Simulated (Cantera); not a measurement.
An isothermal, constant-pressure homogeneous reactor starts with CH₄ : O₂ : N₂ = 0.0055 : 0.028 : 1 (molar parts), at 925 K and 3.40 bar. Integrator tolerance rtol = 1e-08.

Computed with Cantera and GRI-Mech 3.0 (53 species, 325 reactions). Below about 1000 K GRI-Mech 3.0 lacks low-temperature oxidation paths.

Problem. What does this change do: 0.021 parts H2 added?

Solution. 
```csv
quantity,before,after
x(CH₄) at 20.0 s,3.08e-6 (gas-phase equilibrium <1e-12),1.54e-6 (gas-phase equilibrium <1e-12)
x(O₂) at 20.0 s,0.0171 (gas-phase equilibrium 0.0164),0.00664 (gas-phase equilibrium 0.00622)
x(C₂H) at 20.0 s,<1e-12 (gas-phase equilibrium <1e-12),<1e-12 (gas-phase equilibrium <1e-12)
x(CO) at 20.0 s,0.00125 (gas-phase equilibrium <1e-12),0.000816 (gas-phase equilibrium <1e-12)
x(C₂H₆) at 20.0 s,3.33e-10 (gas-phase equilibrium <1e-12),9.51e-11 (gas-phase equilibrium <1e-12)
x(CH₂CO) at 20.0 s,7.38e-10 (gas-phase equilibrium <1e-12),3.73e-10 (gas-phase equilibrium <1e-12)
x(HCN) at 20.0 s,<1e-12 (gas-phase equilibrium <1e-12),<1e-12 (gas-phase equilibrium <1e-12)
```
Below about 950 K walls govern HO2 and H2O2 in real vessels. The temperature is held fixed by assumption; the heat of reaction is taken as removed at once.

Problem. What does this change do: temperature 925 to 1550 K?

Solution. 
```tsv
quantity	before	after
x(CH₄) at 20.0 s	3.08e-6 (gas-phase equilibrium <1e-12)	<1e-12 (gas-phase equilibrium <1e-12)
x(O₂) at 20.0 s	0.0171 (gas-phase equilibrium 0.0164)	0.0164 (gas-phase equilibrium 0.0162)
x(C₂H) at 20.0 s	<1e-12 (gas-phase equilibrium <1e-12)	<1e-12 (gas-phase equilibrium <1e-12)
x(CO) at 20.0 s	0.00125 (gas-phase equilibrium <1e-12)	2.29e-7 (gas-phase equilibrium 2.31e-7)
x(C₂H₆) at 20.0 s	3.33e-10 (gas-phase equilibrium <1e-12)	<1e-12 (gas-phase equilibrium <1e-12)
x(CH₂CO) at 20.0 s	7.38e-10 (gas-phase equilibrium <1e-12)	<1e-12 (gas-phase equilibrium <1e-12)
x(HCN) at 20.0 s	<1e-12 (gas-phase equilibrium <1e-12)	<1e-12 (gas-phase equilibrium <1e-12)
```
